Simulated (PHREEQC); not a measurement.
Model water analysis in mmol/kgw, 20 °C, pH 8.13, pe 11.3: Na 55.9; K 0.385; Ca 11.2; Mg 1; Cl 51.5; S(6) 14.2; Alkalinity (meq/kgw) 0.0773; N(5) 2.42; F 0.177; Li 0.0973; Ba 0.02; Br 0.681; Cd 0.899.

Valence states are taken as typed.

All values are PHREEQC results (ion-association model, wateq4f.dat), not measurements.

Each row changes one thing in this solution. Precipitation was switched off in this run.

```json
[
 {"case": "as made", "ionic strength (mol/kgw)": "0.0955", "SO4-2 (mol/kgw)": "0.0103", "Ca+2 (mol/kgw)": "0.00867", "CaSO4 (mol/kgw)": "0.00252", "NaSO4- (mol/kgw)": "0.00103", "Mg+2 (mol/kgw)": "0.000751", "SI of Gypsum (CaSO4:2H2O)": "-0.29", "SI of Fluorite (CaF2)": "+0.41"},
 {"case": "pH from 8.13 to 8.63 at the same alkalinity", "ionic strength (mol/kgw)": "0.0954", "SO4-2 (mol/kgw)": "0.0103", "Ca+2 (mol/kgw)": "0.00867", "CaSO4 (mol/kgw)": "0.00252", "NaSO4- (mol/kgw)": "0.00103", "Mg+2 (mol/kgw)": "0.000751", "SI of Gypsum (CaSO4:2H2O)": "-0.29", "SI of Fluorite (CaF2)": "+0.41"},
 {"case": "S(6) from 14.2 to 28.4 mmol/kgw", "ionic strength (mol/kgw)": "0.115", "SO4-2 (mol/kgw)": "0.0217", "Ca+2 (mol/kgw)": "0.00724", "CaSO4 (mol/kgw)": "0.00395", "NaSO4- (mol/kgw)": "0.00202", "Mg+2 (mol/kgw)": "0.000617", "SI of Gypsum (CaSO4:2H2O)": "-0.09", "SI of Fluorite (CaF2)": "+0.30"},
 {"case": "pH from 8.13 to 7.83 at the same alkalinity", "ionic strength (mol/kgw)": "0.0955", "SO4-2 (mol/kgw)": "0.0103", "Ca+2 (mol/kgw)": "0.00868", "CaSO4 (mol/kgw)": "0.00252", "NaSO4- (mol/kgw)": "0.00103", "Mg+2 (mol/kgw)": "0.000751", "SI of Gypsum (CaSO4:2H2O)": "-0.29", "SI of Fluorite (CaF2)": "+0.41"}
]
```

Complexes and solids missing from the database can't appear. Some of these states are supersaturated (in Barite, Otavite, for instance).
